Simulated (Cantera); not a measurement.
Input (Python, Cantera) and output of one run.

```python
import numpy as np
import cantera as ct

gas_names = """
    O2 H2O
""".split()
cond_names = """
    Fe(c) FeO(s) Fe(OH)2(s) Fe(OH)3(s) Fe2O3(s) Fe3O4(s)
""".split()


# ... load() reads the species with a 1 bar reference pressure and builds the phases ...
species = {s.name: s for s in load("nasa_gas.yaml", gas_names) + load("nasa_condensed.yaml", cond_names)}
T = 1450
g = {n: (s.thermo.h(T) - T * s.thermo.s(T)) / (ct.gas_constant * T * np.log(10)) for n, s in species.items()}
valid = cond_names  # the entries whose range holds T


def stable(la, lb):
    # potentials (over RT ln 10) of the two non-metals from log10 p(O2) and log10 p(H2O) in bar
    mu = {}
    mu["O"] = (g["O2"] + la) / 2
    mu["H"] = (g["H2O"] + lb - 1 * mu["O"]) / 2
    cost = {}
    for n in valid:
        c = species[n].composition
        cost[n] = (g[n] - sum(c.get(e, 0) * m for e, m in mu.items())) / c["Fe"]
    return min(cost, key=cost.get)


results = []
for lb in [1, -0.6, -2.2, -3.9, -5.5, -7.1, -8.8, -10.4, -12]:
    row = [stable(la, lb) for la in [-29, -27.6, -26.1, -24.7, -23.3, -21.9, -20.4, -19, -17.6, -16.1, -14.7, -13.3, -11.9, -10.4, -9, -7.6, -6.1, -4.7, -3.3, -1.9, -0.4, 1]]
    results.append(row)
    print(f"{lb:6.1f}  " + " ".join(f"{valid.index(n):x}" for n in row))
print("key: " + ", ".join(f"{i:x} {n}" for i, n in enumerate(valid)))
```

Result:

```
   1.0  0 0 0 0 0 0 0 0 0 0 0 0 1 1 1 5 5 5 5 4 4 4
  -0.6  0 0 0 0 0 0 0 0 0 0 0 0 1 1 1 5 5 5 5 4 4 4
  -2.2  0 0 0 0 0 0 0 0 0 0 0 0 1 1 1 5 5 5 5 4 4 4
  -3.9  0 0 0 0 0 0 0 0 0 0 0 0 1 1 1 5 5 5 5 4 4 4
  -5.5  0 0 0 0 0 0 0 0 0 0 0 0 1 1 1 5 5 5 5 4 4 4
  -7.1  0 0 0 0 0 0 0 0 0 0 0 0 1 1 1 5 5 5 5 4 4 4
  -8.8  0 0 0 0 0 0 0 0 0 0 0 0 1 1 1 5 5 5 5 4 4 4
 -10.4  0 0 0 0 0 0 0 0 0 0 0 0 1 1 1 5 5 5 5 4 4 4
 -12.0  0 0 0 0 0 0 0 0 0 0 0 0 1 1 1 5 5 5 5 4 4 4
key: 0 Fe(c), 1 FeO(s), 2 Fe(OH)2(s), 3 Fe(OH)3(s), 4 Fe2O3(s), 5 Fe3O4(s)
```

Cantera with NASA thermochemical tables; ideal gases at 1 bar, condensed phases pure. FeO: taken at fixed stoichiometry. Part of the grid cannot be reached: there another gas would pass 10 bar, or a non-metal would condense.
